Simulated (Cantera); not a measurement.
What does this Cantera script print?

```python
import numpy as np
import cantera as ct

gas_names = """
    C CCL CCLF3 CCL2 CCL2F2 CCL3 CCL3F CCL4 CF CF2 CF3 CF4 CH CHCL CHCLF2 CHCL2F CHCL3 CHF3 CH2 CH2CLF
    CH2CL2 CH2F2 CH3 CH3CL CH3F CH4 C2 C2CL2 C2CL4 C2CL6 C2F2 C2F4 C2H C2HCL C2HF C2H2,acetylene
    C2H2,vinylidene C2H3,vinyl C2H4 C2H5 C2H6 C3 C3H3,propargyl C3H4,allene C3H4,propyne C3H4,cyclo-
    C3H5,allyl C3H6,propylene C3H6,cyclo- C3H7,n-propyl C3H7,i-propyl C3H8 C4 C4H2 C4H4,1,3-cyclo-
    C4H6,butadiene C4H6,2-butyne C4H6,cyclo- C4H8,1-butene C4H8,cis2-buten C4H8,tr2-butene
    C4H8,isobutene C4H8,cyclo- C4H9,n-butyl C4H9,i-butyl C4H9,s-butyl C4H9,t-butyl C4H10,isobutane
    C4H10,n-butane C5 C5H6,1,3cyclo- C5H8,cyclo- C5H10,1-pentene C5H10,cyclo- C5H11,pentyl
    C5H11,t-pentyl C5H12,n-pentane C5H12,i-pentane CH3C(CH3)2CH3 C6H2 C6H5,phenyl C6H6 C6H10,cyclo-
    C6H12,1-hexene C6H12,cyclo- C6H13,n-hexyl C7H7,benzyl C7H8 C7H14,1-heptene C7H15,n-heptyl
    C7H16,n-heptane C8H8,styrene C8H10,ethylbenz C8H16,1-octene C8H17,n-octyl C8H18,isooctane
    C8H18,n-octane C9H19,n-nonyl C10H8,naphthale C10H21,n-decyl C12H9,o-bipheny C12H10,bipheny CL CLF
    CLF3 CL2 F F2 H HCL HF H2 H2F2 H3F3 H4F4 H5F5 H6F6 H7F7
""".split()
cond_names = """
    C(gr) C6H6(L) C7H8(L) C8H18(L),n-octa
""".split()


def load(file, names, dense=False):
    # The tables refer to 1 bar. Condensed volumes are neglected.
    table = {s.name: s for s in ct.Species.list_from_file(file)}
    out = []
    for n in names:
        d = dict(table[n].input_data)
        d["thermo"] = dict(d["thermo"], **{"reference-pressure": 1e5})
        if dense:
            d["equation-of-state"] = {"model": "constant-volume", "density": "1e6 g/cm^3"}
        out.append(ct.Species.from_dict(d))
    return out


gas = ct.Solution(thermo="ideal-gas", species=load("nasa_gas.yaml", gas_names))
cond = {s.name: ct.Solution(thermo="fixed-stoichiometry", species=[s], name=s.name)
        for s in load("nasa_condensed.yaml", cond_names, dense=True)}
atoms = {
    'C2F6': {'C': 2, 'F': 6},
    'HCl': {'H': 1, 'CL': 1},
    'H2': {'H': 2},
}
top_T = {'C(gr)': 4500}  # K; cautious upper limits of use, not melting points


def equilibrate(T, P, feed):
    n = {}
    for name, mol in feed.items():
        for a, k in atoms[name].items():
            n[a] = n.get(a, 0.0) + k * mol
    gas.TPX = T, P, n
    mass = sum(n.values()) * gas.mean_molecular_weight
    gas.equilibrate("TP")
    valid = [c for c in cond.values() if c.min_temp <= T <= top_T.get(c.name, c.max_temp)]
    mix = ct.Mixture([(gas, mass / gas.mean_molecular_weight)] + [(c, 0.0) for c in valid])
    mix.T, mix.P = T, P
    mix.equilibrate("TP", solver="vcs", rtol=1e-11, max_steps=5000)
    return mix


results = []
feed = {'C2F6': 1, 'HCl': 0.78, 'H2': 0.25}  # mol
T = 1298.15  # K
for P in [1, 5.2, 27, 140, 720, 3700, 19000, 100000]:
    mix = equilibrate(T, P, feed)
    results.append((T, P, feed, dict(zip(mix.species_names, mix.species_moles))))

top = {s: max(r[3][s] / sum(r[3][g] for g in gas_names) for r in results) for s in gas_names}
cols = sorted((s for s in top if top[s] > 0.001), key=lambda s: -top[s])[:6]
seen = [c for c in cond_names if any(r[3].get(c, 0) > 1e-12 for r in results)]
print("log10 of partial pressures in bar; condensed amounts in mol")
print(f"{'P/Pa':>10s}" + "".join(f"{s[:9]:>10s}" for s in cols + seen))
for T, P, feed, n in results:
    ng = sum(n[g] for g in gas_names)
    print(f"{P:10.4g}" + "".join(f"{np.log10(max(n[s] / ng * P / 1e5, 1e-99)):10.3f}" for s in cols)
          + "".join(f"{n.get(c, 0):10.4g}" for c in seen))
```

It prints:

```
log10 of partial pressures in bar; condensed amounts in mol
      P/Pa       CF4        HF        CL       HCL       CL2     CCLF3     C(gr)
         1    -5.436    -5.404    -5.636    -7.480    -7.444    -8.619    0.8169
       5.2    -4.711    -4.688    -4.971    -6.281    -6.114    -7.410    0.8113
        27    -3.977    -3.973    -4.397    -5.175    -4.967    -6.286    0.7996
       140    -3.240    -3.264    -3.932    -4.184    -4.036    -5.268    0.7828
       720    -2.512    -2.567    -3.541    -3.280    -3.256    -4.332    0.7633
      3700    -1.788    -1.880    -3.192    -2.425    -2.558    -3.440    0.7418
   1.9e+04    -1.068    -1.200    -2.869    -1.601    -1.911    -2.577    0.7189
     1e+05    -0.339    -0.513    -2.563    -0.790    -1.299    -1.724    0.6955
```

Method: chemical equilibrium by Gibbs-energy minimisation in Cantera with the NASA 1993 tables (ideal gas, pure condensed phases). The feed counts by its element totals alone. Gases not in the tables: C2F6 and larger saturated fluorocarbons.
